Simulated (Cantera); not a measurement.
Feed: 1 mol SiO2, 0.0058 mol C, a varied amount of H2, at 1.00 bar.

Cantera equilibrium calculation (NASA polynomials, part measured and part estimated; ideal gas, pure solids and liquids). Candidate condensed phases: C, C6H6, C7H8, C8H18, H2O, Si, SiC, SiO2; 123 gas species. Mutual solubility and eutectic melting of coexisting phases are not modelled. The tables hold silica as quartz up to 1696 K and as liquid above; real silica turns to tridymite and cristobalite and melts near 1996 K. Rates play no part.

Stable condensed phases, one row left out:

```
T in K \ n(H2) in mol
         0.14 0.19 0.25 0.34 0.46 0.61 0.82  1.1  1.5    2  2.7
   2273     A    A    A    A    A    A    A    A    A    A    A
   2223     A    A    A    A    A    A    A    A    A    A    A
   2173     A    A    A    A    A    A    A    A    A    A    A
   2123     A    A    A    A    A    A    A    A    A    A    A
   2073     A    A    A    A    A    A    A    A    A    A    A
   2023     A    A    A    A    A    A    A    A    A    A    A
   1973     A    A    A    A    A    A    A    A    A    A    A
   1923     A    A    A    A    A    A    A    A    A    A    A
   1823     B    A    A    A    A    A    A    A    A    A    A
   1773     B    B    B    A    A    A    A    A    A    A    A
   1723     B    B    B    B    B    B    A    A    A    A    A
   1673     B    B    B    B    B    B    B    B    A    A    A
```

A: SiO2; B: SiC + SiO2.

**Question.** Give the row for 1873 K.

**Answer.** 0.14: SiO2; 0.19: SiO2; 0.25: SiO2; 0.34: SiO2; 0.46: SiO2; 0.61: SiO2; 0.82: SiO2; 1.1: SiO2; 1.5: SiO2; 2: SiO2; 2.7: SiO2.
